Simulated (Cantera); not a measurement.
Cantera run:

```python
import numpy as np
import cantera as ct

gas_names = """
    C CCL CCL2 CCL3 CCL4 CH CHCL CHCL3 CH2 CH2CL2 CH3 CH3CL CH4 C2 C2CL2 C2CL4 C2CL6 C2H C2HCL
    C2H2,acetylene C2H2,vinylidene C2H3,vinyl C2H4 C2H5 C2H6 C3 C3H3,propargyl C3H4,allene C3H4,propyne
    C3H4,cyclo- C3H5,allyl C3H6,propylene C3H6,cyclo- C3H7,n-propyl C3H7,i-propyl C3H8 C4 C4H2
    C4H4,1,3-cyclo- C4H6,butadiene C4H6,2-butyne C4H6,cyclo- C4H8,1-butene C4H8,cis2-buten
    C4H8,tr2-butene C4H8,isobutene C4H8,cyclo- C4H9,n-butyl C4H9,i-butyl C4H9,s-butyl C4H9,t-butyl
    C4H10,isobutane C4H10,n-butane C5 C5H6,1,3cyclo- C5H8,cyclo- C5H10,1-pentene C5H10,cyclo-
    C5H11,pentyl C5H11,t-pentyl C5H12,n-pentane C5H12,i-pentane CH3C(CH3)2CH3 C6H2 C6H5,phenyl C6H6
    C6H10,cyclo- C6H12,1-hexene C6H12,cyclo- C6H13,n-hexyl C7H7,benzyl C7H8 C7H14,1-heptene
    C7H15,n-heptyl C7H16,n-heptane C8H8,styrene C8H10,ethylbenz C8H16,1-octene C8H17,n-octyl
    C8H18,isooctane C8H18,n-octane C9H19,n-nonyl C10H8,naphthale C10H21,n-decyl C12H9,o-bipheny
    C12H10,bipheny CL CL2 H HCL H2 Si SiC SiC2 SiC4H12 SiCL SiCL2 SiCL3 SiCL4 SiH SiHCL3 SiH2 SiH2CL2
    SiH3 SiH3CL SiH4 Si2 Si2C Si3
""".split()
cond_names = """
    C(gr) C6H6(L) C7H8(L) C8H18(L),n-octa Si(cr) Si(L) SiC(b)
""".split()


def load(file, names, dense=False):
    # The tables refer to 1 bar. Condensed volumes are neglected.
    table = {s.name: s for s in ct.Species.list_from_file(file)}
    out = []
    for n in names:
        d = dict(table[n].input_data)
        d["thermo"] = dict(d["thermo"], **{"reference-pressure": 1e5})
        if dense:
            d["equation-of-state"] = {"model": "constant-volume", "density": "1e6 g/cm^3"}
        out.append(ct.Species.from_dict(d))
    return out


gas = ct.Solution(thermo="ideal-gas", species=load("nasa_gas.yaml", gas_names))
cond = {s.name: ct.Solution(thermo="fixed-stoichiometry", species=[s], name=s.name)
        for s in load("nasa_condensed.yaml", cond_names, dense=True)}
atoms = {
    'CH3SiCl3': {'C': 1, 'H': 3, 'Si': 1, 'CL': 3},
    'C3H8': {'C': 3, 'H': 8},
    'H2': {'H': 2},
}
top_T = {'C(gr)': 4500, 'SiC(b)': 3050}  # K; cautious upper limits of use, not melting points


def equilibrate(T, P, feed):
    n = {}
    for name, mol in feed.items():
        for a, k in atoms[name].items():
            n[a] = n.get(a, 0.0) + k * mol
    gas.TPX = T, P, n
    mass = sum(n.values()) * gas.mean_molecular_weight
    gas.equilibrate("TP")
    valid = [c for c in cond.values() if c.min_temp <= T <= top_T.get(c.name, c.max_temp)]
    mix = ct.Mixture([(gas, mass / gas.mean_molecular_weight)] + [(c, 0.0) for c in valid])
    mix.T, mix.P = T, P
    mix.equilibrate("TP", solver="vcs", rtol=1e-11, max_steps=5000)
    return mix


results = []
feed = {'CH3SiCl3': 1, 'C3H8': 0.099, 'H2': 88}  # mol
P = 133.322  # Pa
for T in [1173, 1373, 1573, 1773, 1973, 2173, 2373, 2573]:
    mix = equilibrate(T, P, feed)
    results.append((T, P, feed, dict(zip(mix.species_names, mix.species_moles))))

top = {s: max(r[3][s] / sum(r[3][g] for g in gas_names) for r in results) for s in gas_names}
cols = sorted((s for s in top if top[s] > 0.0001), key=lambda s: -top[s])[:6]
seen = [c for c in cond_names if any(r[3].get(c, 0) > 1e-12 for r in results)]
print("log10 of partial pressures in bar; condensed amounts in mol")
print(f"{'T/K':>10s}" + "".join(f"{s[:9]:>10s}" for s in cols + seen))
for T, P, feed, n in results:
    ng = sum(n[g] for g in gas_names)
    print(f"{T:10.4g}" + "".join(f"{np.log10(max(n[s] / ng * P / 1e5, 1e-99)):10.3f}" for s in cols)
          + "".join(f"{n.get(c, 0):10.4g}" for c in seen))
```

It prints:

```
log10 of partial pressures in bar; condensed amounts in mol
       T/K        H2         H       HCL        CL        Si C2H2,acet     C(gr)    SiC(b)
      1173    -2.890    -8.373    -4.359    -9.901   -15.152   -10.103    0.2951    0.9996
      1373    -2.890    -6.922    -4.359    -8.474   -11.784    -8.652    0.2974    0.9987
      1573    -2.890    -5.836    -4.360    -7.406    -9.279    -7.575    0.2965    0.9967
      1773    -2.893    -4.992    -4.365    -6.579    -7.344    -6.747    0.2827    0.9894
      1973    -2.906    -4.323    -4.384    -5.927    -5.806    -6.100    0.3131    0.8619
      2173    -2.952    -3.793    -4.439    -5.416    -4.937    -5.609    0.7636         0
      2373    -3.062    -3.386    -4.566    -5.036    -4.995    -5.273   0.07559         0
      2573    -3.292    -3.110    -4.833    -4.805    -5.061    -5.433         0         0
```

Equilibrium computed with Cantera from the NASA thermochemical tables; the gas is ideal and each condensed phase is pure. The feed counts by its element totals alone. The tables' values for SiCl are old estimates; treat these amounts as uncertain.
